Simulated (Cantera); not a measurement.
Cantera with NASA thermochemical tables; ideal gases at 1 bar, condensed phases pure. Values are per mole of reaction as written; species without (g) are pure solids or liquids, kept so even where they would boil at 1 bar.

3 HCl(g) + O₃(g) + 6 Na(g) ⇌ 3 NaCl + 3 NaOH

```
T (K)  ΔH° (kJ)  ΔS° (J/K)  ΔG° (kJ)  log10 K  condensed phases
-----  --------  ---------  --------  -------  ----------------
300     -3019.5    -1311.2   -2626.1   457.23  NaCl(s), NaOH(s)
1475    -2711.6     -936.4   -1330.5    47.12  NaCl(l), NaOH(l)
1550        ___        ___       ___      ___  NaCl(l), NaOH(l)
1625    -2688.3     -921.3   -1191.2    38.29  NaCl(l), NaOH(l)
1700    -2677.1     -914.5   -1122.3    34.48  NaCl(l), NaOH(l)
1775        ___        ___       ___      ___  NaCl(l), NaOH(l)
1850    -2655.5     -902.4    -986.1    27.84  NaCl(l), NaOH(l)
1925    -2645.2     -896.9    -918.6    24.93  NaCl(l), NaOH(l)
2000    -2635.1     -891.8    -851.5    22.24  NaCl(l), NaOH(l)
2075        ___        ___       ___      ___  NaCl(l), NaOH(l)
2150    -2615.7     -882.4    -718.5    17.46  NaCl(l), NaOH(l)
2225    -2606.3     -878.1    -652.5    15.32  NaCl(l), NaOH(l)
```

**Question.** Complete the blanks.

**Answer.** 
- 1550, ΔH° (kJ): -2699.8
- 1550, ΔS° (J/K): -928.5
- 1550, ΔG° (kJ): -1260.5
- 1550, log10 K: 42.48
- 1775, ΔH° (kJ): -2666.2
- 1775, ΔS° (J/K): -908.3
- 1775, ΔG° (kJ): -1054.0
- 1775, log10 K: 31.02
- 2075, ΔH° (kJ): -2625.3
- 2075, ΔS° (J/K): -887.0
- 2075, ΔG° (kJ): -784.8
- 2075, log10 K: 19.76
